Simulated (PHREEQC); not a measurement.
0.14 g of hydrous ferric oxide (600 m²/g; 0.2 weak and 0.005 strong sites per Fe, Dzombak-Morel constants, diffuse double layer) in 1 kg of water with 0.001 mol/kgw of an inert sodium salt and 0.00024 mol/kgw NaF and 6.2e-05 mol/kgw CuSO4, at 25 °C; the pH is set by adding NaOH or the inert anion's acid. Oxygen is held at 0.21 atm. CO2 from the air is kept out. Nothing may precipitate in this run.

Base run: PHREEQC, ion-association model, wateq4f.dat. Each further column changes one thing. The table gives F sorbed (%).

```csv
pH,base,no electrostatic term (-no_edl),background salt from 0.001 to 0.0001 mol/kgw,oxide from 0.14 to 0.7 g/kgw,9.3e-05 mol/kgw Na2HAsO4 added
4,47.8,0.7,49.9,98.3,20.9
4.75,36.8,0.7,37.9,95.6,?
5.5,25.2,0.7,?,?,9.9
5.88,20.7,0.7,21.2,?,?
6.62,13.6,0.7,13.8,?,?
7.38,6.3,0.8,6.5,19.8,0.4
8.12,1.7,0.8,1.7,5.1,0.1
8.5,0.7,0.7,0.8,2.3,0.1
9.25,0.1,0.3,0.1,0.4,0.0
10,0.0,0.1,0.0,0.1,0.0
```

Problem. Fill in the missing entries.

Solution. 
- 4.75, 9.3e-05 mol/kgw Na2HAsO4 added: 16.3
- 5.5, background salt from 0.001 to 0.0001 mol/kgw: 25.8
- 5.5, oxide from 0.14 to 0.7 g/kgw: 85.8
- 5.88, oxide from 0.14 to 0.7 g/kgw: 75.4
- 5.88, 9.3e-05 mol/kgw Na2HAsO4 added: 6.6
- 6.62, oxide from 0.14 to 0.7 g/kgw: 46.9
- 6.62, 9.3e-05 mol/kgw Na2HAsO4 added: 1.9

The database's constant for dissolved Cu(OH)2 is higher than later reviews accept. In at least one series the solution becomes supersaturated in solids that the run did not let form, among them Tenorite. The database has no arsenate complexes of Cu.
